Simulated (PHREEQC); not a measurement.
Dissolve 150 mmol/kgw NaBr, 0.0049 mmol/kgw CaSO4 and 140 mmol/kgw BaBr2 at 20 °C. Closed to the air; pH follows from the charge balance.

All values are PHREEQC results (ion-association model, wateq4f.dat), not measurements.

Precipitation was switched off in this run.

Q: Predict the activity of water.

A: activity of water 0.988.

Q: In which forms is S present?

A: BaSO4 69 %, SO4-2 27 %, NaSO4- 4.0 % of the S.

The solution is supersaturated, for example in Barite, so a real one may precipitate; this is no full list.
